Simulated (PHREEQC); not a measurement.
A PHREEQC input (ion-association model, wateq4f.dat):

```
SOLUTION 1
  temp 25
  units mg/L
  pH 6.97
  pe 11.4
  Na 526
  K 73.3
  Ca 151
  Mg 215
  Cl 753
  S(6) 580 as SO4
  Alkalinity 1020 as HCO3 charge
  Sr 0.603
  O(0) 0.763
  Cd 3.13
  Ba 2.75
END
USE solution 1
EQUILIBRIUM_PHASES 1
  Celestite 0 0
  Quartz 0 0.5
  CO2(g) -2.5 10
END
```

It stops with these messages:

```
ERROR: Alkalinity cannot be used with charge balance or solution phase boundary constraints.
ERROR: Program terminating due to input errors.
```

The fault: charge balance asked on alkalinity. The line should read `as HCO3` where the input has `as HCO3 charge`. With the mend the run ends at pH 8.38 and ionic strength 0.0581 mol/kgw.
